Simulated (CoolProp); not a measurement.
CHF3 (R23) at 323.46 K and 0.881 MPa is compressed adiabatically to 5.24 MPa with isentropic efficiency 0.8. Each further row changes one setting.

Model: reference Helmholtz-energy equation of state, Penoncello 2003, in CoolProp.

| case | work (kJ/kg) | final temperature (K) | final density (kg/m³) |
|---|---|---|---|
| as stated | ___ | 447.1 | ___ |
| efficiency 1 | ___ | ___ | ___ |
| efficiency 0.65 | 113 | ___ | ___ |

Question: Some entries are withheld; supply them.

Answer: 
- as stated, work (kJ/kg): 91.5
- as stated, final density (kg/m³): 108
- efficiency 1, work (kJ/kg): 73.2
- efficiency 1, final temperature (K): 429.5
- efficiency 1, final density (kg/m³): 114
- efficiency 0.65, final temperature (K): 467.3
- efficiency 0.65, final density (kg/m³): 101
